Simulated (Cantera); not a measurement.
A perfectly stirred reactor is fed with C2H6 : O2 : N2 = 1 : 4.32 : 16.2 (molar parts), at 1.00 atm; it is adiabatic with a 323 K inlet, and is followed from long to short residence time, starting on the burning branch (τ in s: 0.42, 0.14, 0.048, 0.016, 0.0055, 0.0018, 0.00063, 0.00021, 7.2e-05, 2.4e-05, 8.2e-06).

Detailed kinetics in Cantera: GRI-Mech 3.0 (53 species, 325 reactions).

One state of this run: T (K) = 1986; x C2H6 = 4.68e-6; x O2 = 0.0401; x CH4 = 8.17e-7; x HCN = 9.03e-8; x H2O = 0.130. x: mole fraction; the columns are a selection and need not sum to one.

Question: Which value of τ (s) does it belong to?
A. 2.4e-5
B. 0.0055
C. 0.048
D. 0.00021

Answer: B, 0.0055
